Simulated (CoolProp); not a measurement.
2000 sccm (0 °C, 1 atm) of nitrogen bubbles through liquid isopentane at 274.1 K and leaves saturated at a total pressure of 0.15 MPa (ideal gas phase). Each further row changes one setting.

Computed with CoolProp (reference Helmholtz-energy equation of state, Lemmon 2006). It is a short technical equation, of lower accuracy than the large ones.

```csv
case,vapour pressure (kPa),mole fraction of vapour,delivery (mg/min),delivery (sccm),change of delivery for a bath 1 K warmer (%)
as stated,36.0,0.240,2030,631,5.8
bath temperature 279.1 K,44.4,0.296,2710,841,6.0
total pressure 0.3 MPa,36.0,0.120,878,273,5.0
```
